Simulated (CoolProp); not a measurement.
A simple Rankine cycle with CF3OCH3 (HFE-143m): condensing at 313.15 K, boiler at 2.75 MPa, turbine inlet 378.6 K, turbine efficiency 0.75, pump efficiency 0.6, no recuperator. Each further row changes one setting.

Values from CoolProp's reference Helmholtz-energy equation of state, Akasaka 2012.

| case | thermal efficiency (%) | net work (kJ/kg) | heat in (kJ/kg) | turbine exit temperature (K) | volume ratio over the turbine |
|---|---|---|---|---|---|
| as stated | 7.8 | 15.9 | 204 | 333.8 | 3.65 |
| turbine inlet 398.6 K | 8.0 | 18.7 | 234 | 357.7 | 3.43 |
| condensing temperature 305.15 K | 9.0 | 19.4 | 216 | 327.4 | 4.56 |
| boiler pressure 1.92 MPa | 5.9 | 13.1 | 221 | 351.9 | 2.31 |
| turbine efficiency 0.65 | 6.6 | 13.4 | 204 | 336.1 | 3.69 |
